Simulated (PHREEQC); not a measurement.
Part of a PHREEQC output (ion-association model, phreeqc.dat) (species under 1e-09 mol/kgw left out):

```
Initial solution 1.

-----------------------------Solution composition------------------------------

	Elements           Molality       Moles

	F                 9.000e-03   9.000e-03
	N(-3)             1.600e-03   1.600e-03

----------------------------Description of solution----------------------------

                                       pH  =   2.858      Charge balance
                                       pe  =   4.000
    Specific Conductance (µS/cm,  25°C)  = 763
                        Density (g/cm³)  =   0.99715
                               Volume (L)  =   1.00307
                        Activity of water  =   1.000
                 Ionic strength (mol/kgw)  =   3.067e-03
                       Mass of water (kg)  =   1.000e+00
                 Total alkalinity (eq/kg)  =  -7.400e-03
                       Temperature (°C)  =  25.00
                  Electrical balance (eq)  =   1.029e-14
 Percent error, 100*(Cat-|An|)/(Cat+|An|)  =   0.00
                               Iterations  =   7
                                  Total H  = 1.110262e+02
                                  Total O  = 5.550622e+01

----------------------------Distribution of species----------------------------

                                               Log       Log       Log    mole V
   Species          Molality    Activity  Molality  Activity     Gamma  cm³/mol

   H+              1.467e-03   1.387e-03    -2.834    -2.858    -0.024      0.00
   H2O             5.551e+01   9.998e-01     1.744    -0.000     0.000     18.07
F             9.000e-03
   HF              5.866e-03   5.870e-03    -2.232    -2.231     0.000     12.50
   F-              2.999e-03   2.821e-03    -2.523    -2.550    -0.027     -1.29
   HF2-            6.751e-05   6.355e-05    -4.171    -4.197    -0.026     22.08
N(-3)         1.600e-03
   NH4+            1.600e-03   1.504e-03    -2.796    -2.823    -0.027     17.98

------------------------------Saturation indices-------------------------------

  Phase               SI** log IAP   log K(298 K,   1 atm)

  H2(g)           -13.76    -16.87   -3.10  H2
  H2O(g)           -1.50     -0.00    1.50  H2O
  NH3(g)          -11.01     -9.21    1.80  NH3
  O2(g)           -55.76    -58.65   -2.89  O2

**For a gas, SI = log10(fugacity). Fugacity = pressure * phi / 1 atm.
  For ideal gases, phi = 1.
```

Q: What share of the F does its main species hold, and what mean charge does dissolved F carry?

A: HF holds 65 % of the F; over all its species the charge per F is -0.34.

No solid was allowed to form. Complexes and solids missing from the database can't appear. Rows of some solids may be left out of the saturation table. The pe isn't typed and stays at its default of 4, so the indices of metals, sulfur and redox gases mean little.
